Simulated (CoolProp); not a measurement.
The fluid at 226.68 K and 7.07 MPa flows at 2.1 m/s in a round tube of 100 mm bore and 1.5 µm roughness, fully developed (64/Re and Nu = 3.66 if laminar; Colebrook and Gnielinski if turbulent). The same conditions are run with several fluids, on thermodynamics alone (safety and materials aside).

Computed with CoolProp (reference Helmholtz-energy equation of state of each fluid (R227EA: Lemmon 2016; n-octane: Beckmüller 2019; methanol: de Reuck 1993; isobutane: Bücker 2006; CHF3 (R23): Penoncello 2003)).

```
fluid       Reynolds number  Darcy friction factor  pressure drop (Pa/m)  heat-transfer coefficient (W/(m² K))  mass flow (kg/h)
----------  ---------------  ---------------------  --------------------  ------------------------------------  ----------------
R227EA               504000                 0.0134                     ?                                  2190             98700
n-octane              85500                 0.0187                   312                                  1320                 ?
methanol              83300                      ?                     ?                                  1780             51000
isobutane                 ?                 0.0142                   200                                  2080                 ?
CHF3 (R23)                ?                      ?                   333                                  3810             78800
```

### Question
What belongs in the gaps?

### Answer

- R227EA, pressure drop (Pa/m): 490
- n-octane, mass flow (kg/h): 45100
- methanol, Darcy friction factor: 0.0188
- methanol, pressure drop (Pa/m): 355
- isobutane, Reynolds number: 346000
- isobutane, mass flow (kg/h): 37800
- CHF3 (R23), Reynolds number: 1410000
- CHF3 (R23), Darcy friction factor: 0.0114

Transport values come from each fluid's own correlations; those of R227EA are estimates that may be off by 10 % or more.
